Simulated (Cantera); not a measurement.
Cantera run:

```python
import numpy as np
import cantera as ct

gas_names = """
    C CH CH2 CH3 CH2OH CH3O CH4 CH3OH CN CO CO2 COOH C2 C2H CHCO,ketyl C2H2,acetylene C2H2,vinylidene
    CH2CO,ketene C2H3,vinyl CH3CN CH3CO,acetyl C2H4 C2H4O,ethylen CH3CHO,ethanal CH3COOH (HCOOH)2 C2H5
    C2H6 CH3OCH3 C2H5OH CCN CNC C2N2 C2O C3 C3H3,propargyl C3H4,allene C3H4,propyne C3H4,cyclo-
    C3H5,allyl C3H6,propylene C3H6,cyclo- C3H6O C3H7,n-propyl C3H7,i-propyl C3H8 C3H8O,1propanol
    C3H8O,2propanol C3O2 C4 C4H2 C4H4,1,3-cyclo- C4H6,butadiene C4H6,2-butyne C4H6,cyclo- C4H8,1-butene
    C4H8,cis2-buten C4H8,tr2-butene C4H8,isobutene C4H8,cyclo- (CH3COOH)2 C4H9,n-butyl C4H9,i-butyl
    C4H9,s-butyl C4H9,t-butyl C4H10,isobutane C4H10,n-butane C4N2 C5 C5H6,1,3cyclo- C5H8,cyclo-
    C5H10,1-pentene C5H10,cyclo- C5H11,pentyl C5H11,t-pentyl C5H12,n-pentane C5H12,i-pentane
    CH3C(CH3)2CH3 C6H2 C6H5,phenyl C6H5O,phenoxy C6H6 C6H5OH,phenol C6H10,cyclo- C6H12,1-hexene
    C6H12,cyclo- C6H13,n-hexyl C7H7,benzyl C7H8 C7H8O,cresol C7H14,1-heptene C7H15,n-heptyl
    C7H16,n-heptane C8H8,styrene C8H10,ethylbenz C8H16,1-octene C8H17,n-octyl C8H18,isooctane
    C8H18,n-octane C9H19,n-nonyl C10H8,naphthale C10H21,n-decyl C12H9,o-bipheny C12H10,bipheny H HCN HCO
    HCCN HNC HNCO HNO HNO2 HNO3 HO2 H2 HCHO,formaldehy HCOOH H2O H2O2 N NCO NH NH2 NH3 NH2OH NO NO2 NO3
    N2 N2H2 N2H4 N2O O OH O2 O3 Pb PbO Pb2
""".split()
cond_names = """
    C(gr) C6H6(L) C7H8(L) C8H18(L),n-octa H2O(s) H2O(L) Pb(cr) Pb(L) PbO(rd) PbO(yw) PbO(L) PbO2(s)
    Pb3O4(s)
""".split()


def load(file, names, dense=False):
    # The tables refer to 1 bar. Condensed volumes are neglected.
    table = {s.name: s for s in ct.Species.list_from_file(file)}
    out = []
    for n in names:
        d = dict(table[n].input_data)
        d["thermo"] = dict(d["thermo"], **{"reference-pressure": 1e5})
        if dense:
            d["equation-of-state"] = {"model": "constant-volume", "density": "1e6 g/cm^3"}
        out.append(ct.Species.from_dict(d))
    return out


gas = ct.Solution(thermo="ideal-gas", species=load("nasa_gas.yaml", gas_names))
cond = {s.name: ct.Solution(thermo="fixed-stoichiometry", species=[s], name=s.name)
        for s in load("nasa_condensed.yaml", cond_names, dense=True)}
atoms = {
    'Pb': {'Pb': 1},
    'CO': {'C': 1, 'O': 1},
    'NH3': {'N': 1, 'H': 3},
}
top_T = {'C(gr)': 4500, 'Pb3O4(s)': 820}  # K; cautious upper limits of use, not melting points


def equilibrate(T, P, feed):
    n = {}
    for name, mol in feed.items():
        for a, k in atoms[name].items():
            n[a] = n.get(a, 0.0) + k * mol
    gas.TPX = T, P, n
    mass = sum(n.values()) * gas.mean_molecular_weight
    gas.equilibrate("TP")
    valid = [c for c in cond.values() if c.min_temp <= T <= top_T.get(c.name, c.max_temp)]
    mix = ct.Mixture([(gas, mass / gas.mean_molecular_weight)] + [(c, 0.0) for c in valid])
    mix.T, mix.P = T, P
    mix.equilibrate("TP", solver="vcs", rtol=1e-11, max_steps=5000)
    return mix


results = []
T = 1523  # K
P = 101325  # Pa
for m in [0.37, 0.43, 0.51, 0.59, 0.69, 0.81, 0.95, 1.1, 1.3, 1.5, 1.8, 2.1, 2.4]:
    feed = {'Pb': 1, 'CO': m, 'NH3': 0.18}  # mol
    mix = equilibrate(T, P, feed)
    results.append((T, P, feed, dict(zip(mix.species_names, mix.species_moles))))

top = {s: max(r[3][s] / sum(r[3][g] for g in gas_names) for r in results) for s in gas_names}
cols = sorted((s for s in top if top[s] > 0.001), key=lambda s: -top[s])[:7]
seen = [c for c in cond_names if any(r[3].get(c, 0) > 1e-12 for r in results)]
print("log10 of partial pressures in bar; condensed amounts in mol")
print(f"{'n(CO)':>10s}" + "".join(f"{s[:9]:>10s}" for s in cols + seen))
for T, P, feed, n in results:
    ng = sum(n[g] for g in gas_names)
    print(f"{feed['CO']:10.4g}" + "".join(f"{np.log10(max(n[s] / ng * P / 1e5, 1e-99)):10.3f}" for s in cols)
          + "".join(f"{n.get(c, 0):10.4g}" for c in seen))
```

Output:

```
log10 of partial pressures in bar; condensed amounts in mol
     n(CO)        CO        H2        N2        Pb     C(gr)     Pb(L)
      0.37    -0.303    -0.440    -0.917    -1.515         0    0.9773
      0.43    -0.272    -0.475    -0.951    -1.515         0    0.9754
      0.51    -0.240    -0.517    -0.993    -1.515         0    0.9729
      0.59    -0.215    -0.555    -1.031    -1.515 5.865e-05    0.9705
      0.69    -0.190    -0.598    -1.075    -1.515 0.0001355    0.9673
      0.81    -0.167    -0.645    -1.122    -1.515 0.0002224    0.9636
      0.95    -0.147    -0.694    -1.171    -1.515 0.0003184    0.9593
       1.1    -0.131    -0.741    -1.218    -1.515 0.0004168    0.9546
       1.3    -0.114    -0.797    -1.274    -1.515 0.0005428    0.9484
       1.5    -0.101    -0.846    -1.323    -1.515 0.0006647    0.9421
       1.8    -0.087    -0.911    -1.388    -1.515 0.0008421    0.9328
       2.1    -0.077    -0.968    -1.445    -1.515  0.001015    0.9235
       2.4    -0.069    -1.018    -1.494    -1.515  0.001186    0.9142
```

Cantera equilibrium calculation (NASA polynomials, part measured and part estimated; ideal gas, pure solids and liquids).
